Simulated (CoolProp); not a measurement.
The fluid at 293.15 K and 1.33 MPa is throttled through a valve to 0.828 MPa with no heat exchange. The same conditions are run with several fluids, on thermodynamics alone (safety and materials aside).

The numbers come from the reference Helmholtz-energy equation of state of each fluid (hydrogen chloride: Thol 2018; CH3F (R41): Lemmon 2006; C2F6 (R116): Lemmon 2006; CHF3 (R23): Penoncello 2003; R13: Platzer 1990) in CoolProp. The equations of Platzer and Polt are older, rougher fits.

Task: Rank hydrogen chloride, CH3F (R41), C2F6 (R116), CHF3 (R23), R13 by temperature change (K), highest first.

Result: C2F6 (R116) (-5.3), R13 (-6.7), CHF3 (R23) (-7.1), hydrogen chloride (-8.3), CH3F (R41) (-9.6)

```csv
fluid,final density (kg/m³)
hydrogen chloride,13.5
CH3F (R41),13.1
C2F6 (R116),53.3
CHF3 (R23),26.4
R13,40.0
```
